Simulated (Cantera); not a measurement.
Source: NASA polynomial tables (part measured, part estimated), evaluated in Cantera. Values are per mole of reaction as written; species without (g) are pure solids or liquids, kept so even where they would boil at 1 bar.

KHF2 = H(g) + K + F2(g), with ΔH° = 1149.3 kJ and ΔS° = 278.1 J/K at 300 K.

Q: How far is the shortcut ΔG° ≈ ΔH°(300 K) − T·ΔS°(300 K) from the full temperature-dependent value at 923, 973, 1023, 1073, 1123, 1173, 1223, 1273, 1323, 1373 K?

A: 
```json
[
 {"T (K)": "923", "shortcut (kJ)": "892.6", "full (kJ)": "907.6", "difference (kJ)": "-15.0", "difference in log10 K": "0.85", "condensed phases": "KHF2(l), K(l)"},
 {"T (K)": "973", "shortcut (kJ)": "878.7", "full (kJ)": "895.8", "difference (kJ)": "-17.1", "difference in log10 K": "0.92", "condensed phases": "KHF2(l), K(l)"},
 {"T (K)": "1023", "shortcut (kJ)": "864.8", "full (kJ)": "884.0", "difference (kJ)": "-19.2", "difference in log10 K": "0.98", "condensed phases": "KHF2(l), K(l)"},
 {"T (K)": "1073", "shortcut (kJ)": "850.9", "full (kJ)": "872.3", "difference (kJ)": "-21.4", "difference in log10 K": "1.04", "condensed phases": "KHF2(l), K(l)"},
 {"T (K)": "1123", "shortcut (kJ)": "837.0", "full (kJ)": "860.6", "difference (kJ)": "-23.6", "difference in log10 K": "1.10", "condensed phases": "KHF2(l), K(l)"},
 {"T (K)": "1173", "shortcut (kJ)": "823.1", "full (kJ)": "849.0", "difference (kJ)": "-25.9", "difference in log10 K": "1.15", "condensed phases": "KHF2(l), K(l)"},
 {"T (K)": "1223", "shortcut (kJ)": "809.2", "full (kJ)": "837.4", "difference (kJ)": "-28.2", "difference in log10 K": "1.20", "condensed phases": "KHF2(l), K(l)"},
 {"T (K)": "1273", "shortcut (kJ)": "795.3", "full (kJ)": "825.8", "difference (kJ)": "-30.5", "difference in log10 K": "1.25", "condensed phases": "KHF2(l), K(l)"},
 {"T (K)": "1323", "shortcut (kJ)": "781.4", "full (kJ)": "814.2", "difference (kJ)": "-32.8", "difference in log10 K": "1.30", "condensed phases": "KHF2(l), K(l)"},
 {"T (K)": "1373", "shortcut (kJ)": "767.5", "full (kJ)": "802.6", "difference (kJ)": "-35.2", "difference in log10 K": "1.34", "condensed phases": "KHF2(l), K(l)"}
]
```
The shortcut ignores heat capacities and the phase changes listed.
